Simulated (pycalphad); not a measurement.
Phase fractions of Al-12.34Si-0.5486C (wt.%)

Source of the numbers: pycalphad with the COST 507 light-alloy database (1999); pressure 1 atm. The database dates from 1999; later assessments differ in places, in temperatures and in the compounds included. Amounts are mole fractions of atoms.

```csv
T (K),liquid,AL4C3,AL8SIC7,AL4SIC4,fcc,diamond (Si)
1850,0.982,0.018,-,-,-,-
1770,0.976,0.024,-,-,-,-
1690,0.974,0.026,-,-,-,-
1610,0.973,-,0.027,-,-,-
1530,0.972,-,0.028,-,-,-
1450,0.972,-,0.028,-,-,-
1370,0.972,-,0.028,-,-,-
1290,0.972,-,0.028,-,-,-
1210,0.972,-,-,0.028,-,-
1130,0.972,-,-,0.028,-,-
1050,0.972,-,-,0.028,-,-
970,0.972,-,-,0.028,-,-
890,0.972,-,-,0.028,-,-
810,-,-,-,0.028,0.866,0.106
730,-,-,-,0.028,0.861,0.111
650,-,-,0.028,-,0.857,0.115
570,-,-,0.028,-,0.856,0.116
```

Database names, with the compositions (at.%) that they take in these runs: AL4C3: Al 56 C 43 Si 1; AL8SIC7: Al 50 C 44 Si 6; AL4SIC4: Al 44 C 44 Si 11.
